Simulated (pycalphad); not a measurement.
**Phase fractions of Ti-6.87V-4.33Si (wt.%)**

CALPHAD calculation (pycalphad, COST 507 light-alloy database (1999)), 1 atm. These are 1990s assessments: newer ones move some temperatures and phases. The system is extrapolated from its subsystems; higher-order compounds may be missing. Phase fractions are per mole of atoms. Diffusion is slow at the low end, where real alloys seldom reach equilibrium.

```csv
T (K),LIQUID,BCC_A2,SI3TI5,SITI3,HCP_A3
1850,1.000,-,-,-,-
1750,0.873,0.127,-,-,-
1650,0.397,0.603,-,-,-
1550,-,0.949,0.051,-,-
1450,-,0.931,0.069,-,-
1350,-,0.913,0.087,-,-
1250,-,0.833,-,0.167,-
1150,-,0.799,-,0.201,-
1050,-,0.771,-,0.229,-
950,-,0.398,-,0.253,0.349
850,-,0.186,-,0.267,0.547
750,-,0.100,-,0.277,0.622
650,-,0.076,-,0.280,0.644
550,-,0.068,-,0.281,0.651
```

Database names, with the compositions (at.%) that they take in these runs: SI3TI5: Ti 64 Si 36; SITI3: Ti 75 Si 25. BCC_A2 is bcc; HCP_A3 is hcp.
